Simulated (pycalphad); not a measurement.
**Effect of Ti content in Si-Ti**

Computed with pycalphad from the COST 507 light-alloy database (1999), at 1 atm. The data set is of 1999 and partly superseded. Amounts are mole fractions of atoms. Kinetics are ignored, which matters at the lower temperatures.

```tsv
alloy	liquidus (K)	first solid	solidus (K)	phases at 600 K
Si-5.65Ti (at.%)	1675	diamond (Si)	1604	diamond (Si) 0.83, SI2TI 0.17
Si-16.95Ti (at.%)	1625	diamond (Si)	1604	SI2TI 0.51, diamond (Si) 0.49
Si-22.6Ti (at.%)	…	SI2TI	1604	…
Si-33.9Ti (at.%)	1757	SI2TI	1747	SI2TI 0.97, SITI 0.03
Si-45.2Ti (at.%)	2062	SI4TI5	1747	SITI 0.71, SI2TI 0.29
Si-67.8Ti (at.%)	2343	SI3TI5	1613	SI3TI5 0.58, SITI3 0.42
```

Complete the blanks.


- Si-22.6Ti (at.%), liquidus (K): 1665
- Si-22.6Ti (at.%), phases at 600 K: SI2TI 0.68, diamond (Si) 0.32

Database names, with the compositions (at.%) that they take in these runs: SI2TI: Si 67 Ti 33; SITI: Si 50 Ti 50; SI4TI5: Ti 56 Si 44; SI3TI5: Ti 63 Si 36; SITI3: Ti 75 Si 25.
